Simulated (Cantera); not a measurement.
Cantera run:

```python
import numpy as np
import cantera as ct

gas_names = """
    O2 H2O
""".split()
cond_names = """
    Li(L) LiH(L) LiOH(L) Li2O(s)
""".split()


# ... load() reads the species with a 1 bar reference pressure and builds the phases ...
species = {s.name: s for s in load("nasa_gas.yaml", gas_names) + load("nasa_condensed.yaml", cond_names)}
T = 1625
g = {n: (s.thermo.h(T) - T * s.thermo.s(T)) / (ct.gas_constant * T * np.log(10)) for n, s in species.items()}
valid = cond_names  # the entries whose range holds T


def stable(la, lb):
    # potentials (over RT ln 10) of the two non-metals from log10 p(O2) and log10 p(H2O) in bar
    mu = {}
    mu["O"] = (g["O2"] + la) / 2
    mu["H"] = (g["H2O"] + lb - 1 * mu["O"]) / 2
    cost = {}
    for n in valid:
        c = species[n].composition
        cost[n] = (g[n] - sum(c.get(e, 0) * m for e, m in mu.items())) / c["Li"]
    return min(cost, key=cost.get)


results = []
for lb in [1, -0.8, -2.5, -4.2, -6, -7.8, -9.5, -11.2, -13]:
    row = [stable(la, lb) for la in [-24, -22.5, -21, -19.5, -18, -16.5, -15, -13.5, -12, -10.5, -9, -7.5, -6, -4.5, -3, -1.5, 0]]
    results.append(row)
    print(f"{lb:6.1f}  " + " ".join(f"{valid.index(n):x}" for n in row))
print("key: " + ", ".join(f"{i:x} {n}" for i, n in enumerate(valid)))
```

It prints:

```
   1.0  1 1 1 1 2 2 2 2 2 2 2 2 2 2 2 2 2
  -0.8  1 1 1 1 3 3 3 3 3 3 3 3 3 3 3 3 3
  -2.5  1 1 3 3 3 3 3 3 3 3 3 3 3 3 3 3 3
  -4.2  1 3 3 3 3 3 3 3 3 3 3 3 3 3 3 3 3
  -6.0  3 3 3 3 3 3 3 3 3 3 3 3 3 3 3 3 3
  -7.8  3 3 3 3 3 3 3 3 3 3 3 3 3 3 3 3 3
  -9.5  3 3 3 3 3 3 3 3 3 3 3 3 3 3 3 3 3
 -11.2  3 3 3 3 3 3 3 3 3 3 3 3 3 3 3 3 3
 -13.0  3 3 3 3 3 3 3 3 3 3 3 3 3 3 3 3 3
key: 0 Li(L), 1 LiH(L), 2 LiOH(L), 3 Li2O(s)
```

Source: NASA polynomial tables (part measured, part estimated), evaluated in Cantera. Not in the tables: the peroxide. Part of the grid cannot be reached: there another gas would pass 10 bar, or a non-metal would condense.
